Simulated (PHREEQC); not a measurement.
PHREEQC input (ion-association model, phreeqc.dat):

```
SOLUTION 1
  temp 65
  units mol/kgw
  pH 7 charge
  S(6) 0.12813
  Zn 0.0079
  Mg 0.00023
END
```

Output (species under 1e-08 mol/kgw left out):

```
Initial solution 1.

-----------------------------Solution composition------------------------------

	Elements           Molality       Moles

	Mg                2.300e-04   2.300e-04
	S(6)              1.281e-01   1.281e-01
	Zn                7.900e-03   7.900e-03

----------------------------Description of solution----------------------------

                                       pH  =   1.002      Charge balance
                                       pe  =   4.000
    Specific Conductance (µS/cm,  65°C)  = 83832
                        Density (g/cm³)  =   0.98863
                               Volume (L)  =   1.02472
                        Activity of water  =   0.996
                 Ionic strength (mol/kgw)  =   1.547e-01
                       Mass of water (kg)  =   1.000e+00
                 Total alkalinity (eq/kg)  =  -2.400e-01
                       Temperature (°C)  =  65.00
                  Electrical balance (eq)  =   1.344e-16
 Percent error, 100*(Cat-|An|)/(Cat+|An|)  =   0.00
                               Iterations  =  11
                                  Total H  = 1.112524e+02
                                  Total O  = 5.601874e+01

----------------------------Distribution of species----------------------------

                                               Log       Log       Log    mole V
   Species          Molality    Activity  Molality  Activity     Gamma  cm³/mol

   H+              1.250e-01   9.948e-02    -0.903    -1.002    -0.099      0.00
   H2O             5.551e+01   9.956e-01     1.744    -0.002     0.000     18.37
Mg            2.300e-04
   Mg+2            1.421e-04   4.791e-05    -3.847    -4.320    -0.472    -22.26
   MgSO4           8.788e-05   9.107e-05    -4.056    -4.041     0.015      6.80
S(6)          1.281e-01
   HSO4-           1.150e-01   8.520e-02    -0.939    -1.070    -0.130     41.87
   SO4-2           1.106e-02   3.269e-03    -1.956    -2.486    -0.529     17.84
   ZnSO4           1.753e-03   1.816e-03    -2.756    -2.741     0.015     17.64
   Zn(SO4)2-2      1.220e-04   3.679e-05    -3.914    -4.434    -0.521      9.98
   MgSO4           8.788e-05   9.107e-05    -4.056    -4.041     0.015      6.80
Zn            7.900e-03
   Zn+2            6.025e-03   1.806e-03    -2.220    -2.743    -0.523    -26.56
   ZnSO4           1.753e-03   1.816e-03    -2.756    -2.741     0.015     17.64
   Zn(SO4)2-2      1.220e-04   3.679e-05    -3.914    -4.434    -0.521      9.98

------------------------------Saturation indices-------------------------------

  Phase               SI** log IAP   log K(338 K,   1 atm)

  H2(g)           -10.17    -13.31   -3.14  H2
  H2O(g)           -0.61     -0.00    0.61  H2O
  O2(g)           -51.31    -54.39   -3.08  O2
  Zn(OH)2(e)      -12.24     -0.74   11.50  Zn(OH)2

**For a gas, SI = log10(fugacity). Fugacity = pressure * phi / 1 atm.
  For ideal gases, phi = 1.
```

Precipitation was switched off in this run. Species that the database lacks are ignored. Constants without temperature data keep their 25 °C values here. Rows of some solids may be left out of the saturation table. The pe isn't typed and stays at its default of 4, so the indices of metals, sulfur and redox gases mean little. Solids whose constants lack an enthalpy keep their 25 °C log K in the table.
